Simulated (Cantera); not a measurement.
Cantera run:

```python
import numpy as np
import cantera as ct

gas_names = """
    C CF CF2 CF3 CF4 C2 C2F2 C2F4 C3 C4 C5 F F2
""".split()
cond_names = """
    C(gr)
""".split()


# ... load() reads the species with a 1 bar reference pressure and builds the phases ...
atoms = {
    'c-C4F8': {'C': 4, 'F': 8},
}
top_T = {'C(gr)': 4500}  # K; cautious upper limits of use, not melting points


# ... equilibrate(T, P, feed) seeds the gas with the atoms and calls Mixture.equilibrate('TP', solver="vcs", rtol=1e-11, max_steps=5000) ...
results = []
feed = {'c-C4F8': 1}  # mol
P = 17000  # Pa
for T in [798, 998, 1198, 1398, 1598, 1798, 1998, 2198, 2398, 2598, 2798]:
    mix = equilibrate(T, P, feed)
    results.append((T, P, feed, dict(zip(mix.species_names, mix.species_moles))))

top = {s: max(r[3][s] / sum(r[3][g] for g in gas_names) for r in results) for s in gas_names}
cols = sorted((s for s in top if top[s] > 0.0001), key=lambda s: -top[s])[:8]
seen = [c for c in cond_names if any(r[3].get(c, 0) > 1e-12 for r in results)]
print("log10 of partial pressures in bar; condensed amounts in mol")
print(f"{'T/K':>10s}" + "".join(f"{s[:9]:>10s}" for s in cols + seen))
for T, P, feed, n in results:
    ng = sum(n[g] for g in gas_names)
    print(f"{T:10.4g}" + "".join(f"{np.log10(max(n[s] / ng * P / 1e5, 1e-99)):10.3f}" for s in cols)
          + "".join(f"{n.get(c, 0):10.4g}" for c in seen))
```

Output:

```
log10 of partial pressures in bar; condensed amounts in mol
       T/K       CF4       CF2         F        CF       CF3        C3      C2F2     C(gr)
       798    -0.770   -13.398   -15.575   -24.614   -12.072   -43.351   -26.665         2
       998    -0.770    -9.681   -11.436   -18.206    -9.070   -32.348   -20.238         2
      1198    -0.770    -7.216    -8.675   -13.947    -7.076   -25.042   -15.961         2
      1398    -0.770    -5.465    -6.702   -10.913    -5.657   -19.847   -12.911         2
      1598    -0.770    -4.158    -5.221    -8.646    -4.597   -15.969   -10.628         2
      1798    -0.772    -3.149    -4.070    -6.888    -3.777   -12.968    -8.857     1.996
      1998    -0.785    -2.352    -3.152    -5.489    -3.132   -10.579    -7.450     1.973
      2198    -0.839    -1.726    -2.411    -4.360    -2.638    -8.635    -6.322     1.885
      2398    -1.015    -1.273    -1.826    -3.454    -2.327    -7.023    -5.451     1.627
      2598    -1.469    -1.046    -1.407    -2.768    -2.294    -5.667    -4.868     1.187
      2798    -2.277    -1.063    -1.153    -2.286    -2.582    -4.511    -4.581     1.124
```

Equilibrium computed with Cantera from the NASA thermochemical tables; the gas is ideal and each condensed phase is pure. The feed counts by its element totals alone. The tables' values for C2F4 are old estimates; treat these amounts as uncertain. Condensed phases not in the tables: fluorocarbon polymer. Gases not in the tables: C2F6 and larger saturated fluorocarbons.
